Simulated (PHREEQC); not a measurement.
Part of a PHREEQC output (ion-association model, phreeqc.dat) (species under 1e-09 mol/kgw left out):

```
Initial solution 1.

-----------------------------Solution composition------------------------------

	Elements           Molality       Moles

	F                 1.800e-02   1.800e-02
	K                 3.960e-03   3.960e-03
	P                 1.980e-03   1.980e-03

----------------------------Description of solution----------------------------

                                       pH  =   2.674      Charge balance
                                       pe  =   4.000
    Specific Conductance (µS/cm,  25°C)  = 1307
                        Density (g/cm³)  =   0.99748
                               Volume (L)  =   1.00324
                        Activity of water  =   1.000
                 Ionic strength (mol/kgw)  =   6.245e-03
                       Mass of water (kg)  =   1.000e+00
                 Total alkalinity (eq/kg)  =  -1.602e-02
                       Temperature (°C)  =  25.00
                  Electrical balance (eq)  =   3.608e-15
 Percent error, 100*(Cat-|An|)/(Cat+|An|)  =   0.00
                               Iterations  =   9
                                  Total H  = 1.110324e+02
                                  Total O  = 5.551414e+01

----------------------------Distribution of species----------------------------

                                               Log       Log       Log    mole V
   Species          Molality    Activity  Molality  Activity     Gamma  cm³/mol

   H+              2.285e-03   2.120e-03    -2.641    -2.674    -0.033      0.00
   H2O             5.551e+01   9.996e-01     1.744    -0.000     0.000     18.07
F             1.800e-02
   HF              1.307e-02   1.309e-02    -1.884    -1.883     0.001     12.50
   F-              4.482e-03   4.117e-03    -2.348    -2.385    -0.037     -1.27
   HF2-            2.248e-04   2.067e-04    -3.648    -3.685    -0.036     22.11
K             3.960e-03
   K+              3.960e-03   3.638e-03    -2.402    -2.439    -0.037      9.05
P             1.980e-03
   H2PO4-          1.538e-03   1.418e-03    -2.813    -2.848    -0.035     33.26
   H3PO4           4.419e-04   4.425e-04    -3.355    -3.354     0.001     47.41
   HPO4-2          5.768e-08   4.153e-08    -7.239    -7.382    -0.143      6.89

------------------------------Saturation indices-------------------------------

  Phase               SI** log IAP   log K(298 K,   1 atm)

  H2(g)           -13.40    -16.50   -3.10  H2
  H2O(g)           -1.50     -0.00    1.50  H2O
  O2(g)           -56.49    -59.39   -2.89  O2

**For a gas, SI = log10(fugacity). Fugacity = pressure * phi / 1 atm.
  For ideal gases, phi = 1.
```

Q: What share of the P does its main species hold, and what mean charge does dissolved P carry?

A: H2PO4- holds 78 % of the P; over all its species the charge per P is -0.78.

Precipitation was switched off in this run. Species that the database lacks are ignored. Rows of some solids may be left out of the saturation table. The pe isn't typed and stays at its default of 4, so the indices of metals, sulfur and redox gases mean little.
